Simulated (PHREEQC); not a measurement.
PHREEQC input (ion-association model, wateq4f.dat):

```
SOLUTION 1
  temp 25
  units mol/kgw
  pH 7 charge
  N(-3) 0.078
  B 7.3e-05
END
```

Output (species under 1e-08 mol/kgw left out):

```
Initial solution 1.

-----------------------------Solution composition------------------------------

	Elements           Molality       Moles

	B                 7.300e-05   7.300e-05
	N(-3)             7.800e-02   7.800e-02

----------------------------Description of solution----------------------------

                                       pH  =  11.052      Charge balance
                                       pe  =   4.000
                        Activity of water  =   0.999
                 Ionic strength (mol/kgw)  =   1.244e-03
                       Mass of water (kg)  =   1.000e+00
                 Total alkalinity (eq/kg)  =   7.800e-02
                       Temperature (°C)  =  25.00
                  Electrical balance (eq)  =   3.606e-15
 Percent error, 100*(Cat-|An|)/(Cat+|An|)  =   0.00
                               Iterations  =   9
                                  Total H  = 1.112490e+02
                                  Total O  = 5.550761e+01

----------------------------Distribution of species----------------------------

                                               Log       Log       Log    mole V
   Species          Molality    Activity  Molality  Activity     Gamma  cm³/mol

   OH-             1.172e-03   1.126e-03    -2.931    -2.948    -0.017     (0)
   H2O             5.551e+01   9.987e-01     1.744    -0.001     0.000     18.07
B             7.300e-05
   H2BO3-          7.193e-05   6.910e-05    -4.143    -4.161    -0.017     (0)
   H3BO3           1.066e-06   1.066e-06    -5.972    -5.972     0.000     (0)
N(-3)         7.800e-02
   NH3             7.676e-02   7.676e-02    -1.115    -1.115     0.000     (0)
   NH4+            1.244e-03   1.196e-03    -2.905    -2.922    -0.017     (0)

------------------------------Saturation indices-------------------------------

  Phase               SI** log IAP   log K(298 K,   1 atm)

  H2(g)           -30.10    -33.25   -3.15  H2
  H2O(g)           -1.51     -0.00    1.51  H2O
  NH3(g)           -2.88     -1.11    1.77  NH3
  O2(g)           -22.98    -25.87   -2.89  O2

**For a gas, SI = log10(fugacity). Fugacity = pressure * phi / 1 atm.
  For ideal gases, phi = 1.
```

Precipitation was switched off in this run. Rows of some solids may be left out of the saturation table. The pe isn't typed and stays at its default of 4, so the indices of metals, sulfur and redox gases mean little.
